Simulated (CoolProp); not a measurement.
The fluid at 298.15 K and 0.0207 MPa is compressed adiabatically to 0.0624 MPa with isentropic efficiency 0.9. The same conditions are run with several fluids, on thermodynamics alone (safety and materials aside).

The numbers come from the reference Helmholtz-energy equation of state of each fluid (R11: Jacobsen 1992; nitrous oxide: Lemmon 2006; sulfur dioxide: Gao 2016; R407C: Lemmon 2003; isopentane: Lemmon 2006) in CoolProp. Blends and air are pseudo-pure fits.

```
fluid           work (kJ/kg)  final temperature (K)  final density (kg/m³)
--------------  ------------  ---------------------  ---------------------
R11                     23.2             (withheld)                   3.09
nitrous oxide     (withheld)                  382.9             (withheld)
sulfur dioxide          53.0             (withheld)             (withheld)
R407C             (withheld)                  342.3             (withheld)
isopentane              43.2                  324.3             (withheld)
```

Problem. What belongs in the gaps?

Solution. 
- R11, final temperature (K): 338.4
- nitrous oxide, work (kJ/kg): 77.6
- nitrous oxide, final density (kg/m³): 0.864
- sulfur dioxide, final temperature (K): 380.6
- sulfur dioxide, final density (kg/m³): 1.27
- R407C, work (kJ/kg): 37.4
- R407C, final density (kg/m³): 1.90
- isopentane, final density (kg/m³): 1.70
